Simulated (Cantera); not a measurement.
Standard-state values (1 bar) from the NASA 1993 polynomials, evaluated with Cantera. Values are per mole of reaction as written; species without (g) are pure solids or liquids, kept so even where they would boil at 1 bar. TiC: taken at fixed stoichiometry.

C + 2 TiCl3(g) + 2 H(g) ⇌ 2 TiCl2 + CH2Cl2(g)

```
T (K)  ΔH° (kJ)  ΔS° (J/K)  ΔG° (kJ)  log10 K
-----  --------  ---------  --------  -------
300      -483.7     -423.9    -356.6    62.08
448      -484.3     -425.6    -293.7    34.24
548      -484.4     -425.7    -251.1    23.93
648      -484.0     -425.1    -208.6    16.81
748           …          …         …        …
848      -481.7     -422.0    -123.8     7.63
948           …          …         …        …
1048     -477.3     -417.4     -39.9     1.99
1148          …          …         …        …
1248     -470.8     -411.7      43.1    -1.80
```

What belongs in the gaps?


- 748, ΔH° (kJ): -483.1
- 748, ΔS° (J/K): -423.8
- 748, ΔG° (kJ): -166.1
- 748, log10 K: 11.60
- 948, ΔH° (kJ): -479.8
- 948, ΔS° (J/K): -419.9
- 948, ΔG° (kJ): -81.7
- 948, log10 K: 4.50
- 1148, ΔH° (kJ): -474.3
- 1148, ΔS° (J/K): -414.6
- 1148, ΔG° (kJ): 1.7
- 1148, log10 K: -0.08
